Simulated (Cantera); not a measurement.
Cantera run, input and output.

```python
import numpy as np
import cantera as ct

gas = ct.Solution("gri30.yaml")
gas.TPX = 775, 450000, {'CH4': 1, 'O2': 2.22, 'N2': 8.36}
inlet = ct.Reservoir(gas, clone=True)
gas.equilibrate("HP")  # start burning
reactor = ct.IdealGasConstPressureReactor(gas, energy="on", clone=False)
exhaust = ct.Reservoir(gas, clone=True)
tau = [0.08, 0.037, 0.017, 0.0079, 0.0037, 0.0017, 0.00079, 0.00037, 0.00017, 7.9e-05][0]
for a, b in ((inlet, reactor), (reactor, exhaust)):
    ct.MassFlowController(a, b, mdot=lambda t: reactor.mass / tau)
net = ct.ReactorNet([reactor])
show = ['CH4', 'O2', 'H2O2', 'CH2O', 'HCN']

rows = []
print(f"{'tau/s':>10s}{'T/K':>9s}" + "".join(f"{s:>11s}" for s in show))
for tau in [0.08, 0.037, 0.017, 0.0079, 0.0037, 0.0017, 0.00079, 0.00037, 0.00017, 7.9e-05]:
    net.initial_time = 0.0
    net.advance(30 * tau)
    before = gas.X
    net.advance(40 * tau)
    drift = np.max(np.abs(gas.X - before) / (gas.X + 1e-9))
    rows.append([gas.T, *gas[show].X, drift])
    print(f"{tau:10.3e}{gas.T:9.1f}" + "".join(f"{x:11.3e}" for x in gas[show].X))
```

Result:

```
     tau/s      T/K        CH4         O2       H2O2       CH2O        HCN
 8.000e-02   2434.8  5.393e-07  1.936e-02  2.997e-07  1.028e-07  1.078e-07
 3.700e-02   2435.2  1.148e-06  1.969e-02  3.032e-07  2.199e-07  2.022e-07
 1.700e-02   2435.1  2.436e-06  2.021e-02  3.084e-07  4.695e-07  3.441e-07
 7.900e-03   2433.4  5.042e-06  2.087e-02  3.152e-07  9.780e-07  5.153e-07
 3.700e-03   2427.9  1.016e-05  2.164e-02  3.235e-07  1.978e-06  6.918e-07
 1.700e-03   2415.4  2.019e-05  2.262e-02  3.359e-07  3.919e-06  8.719e-07
 7.900e-04   2392.6  3.812e-05  2.393e-02  3.585e-07  7.303e-06  1.058e-06
 3.700e-04   2357.4  6.909e-05  2.572e-02  4.008e-07  1.288e-05  1.263e-06
 1.700e-04   2307.7  1.259e-04  2.815e-02  4.743e-07  2.238e-05  1.521e-06
 7.900e-05   2245.9  2.336e-04  3.126e-02  5.834e-07  3.884e-05  1.877e-06
```

Cantera simulation using GRI-Mech 3.0 (53 species, 325 reactions); the numbers are that mechanism's predictions, not measurements.
